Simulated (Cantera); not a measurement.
Source: NASA polynomial tables (part measured, part estimated), evaluated in Cantera. Values are per mole of reaction as written; species without (g) are pure solids or liquids, kept so even where they would boil at 1 bar.

Question: Between 2425 and 2950 K, where is each reaction favourable under standard conditions?
- 2 Li(g) + H2O2(g) → Li2O + H2O(g)

Answer: 
- 2 Li(g) + H2O2(g) → Li2O + H2O(g): ΔG° is -401 kJ at 2425 K and -294 kJ at 2950 K; it stays negative (K > 1). ΔH° is -887 kJ and ΔS° -201 J/K at 2950 K.
